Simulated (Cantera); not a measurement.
Equilibrium for hydrogen reduction and annealing atmospheres: FeS2 + H2

Feed: 1 mol FeS2, 330 mol H2.

Equilibrium computed with Cantera from the NASA thermochemical tables; the gas is ideal and each condensed phase is pure. Candidate condensed phases: Fe, FeS, FeS2, S; 8 gas species. Mutual solubility and eutectic melting of coexisting phases are not modelled. FeS: taken at fixed stoichiometry. Kinetics and transport are ignored.

**Question.** Map the stable condensed phases over T = 702, 802, 902, 1002, 1102, 1202, 1302, 1402, 1502 °C and P in Pa = 10, 52, 270, 1400, 7200, 37000, 190000, 1000000.

**Answer.** 
```
T in °C \ P in Pa
              10      52     270    1400    7200   37000  190000 1000000
   1502        A       A       A       B       B       B       B       B
   1402        A       A       B       B       B       B       B       B
   1302        A       B       B       B       B       B       B       B
   1202        B       B       B       B       B       B       B       B
   1102        B       B       B       B       B       B       B       B
   1002        B       B       B       B       B       B       B       B
    902        C       C       C       C       C       C       C       C
    802        D       D       D       D       D       D       D       D
    702        D       D       D       D       D       D       D       D
```
A: gas only; B: Fe; C: Fe + FeS; D: FeS.
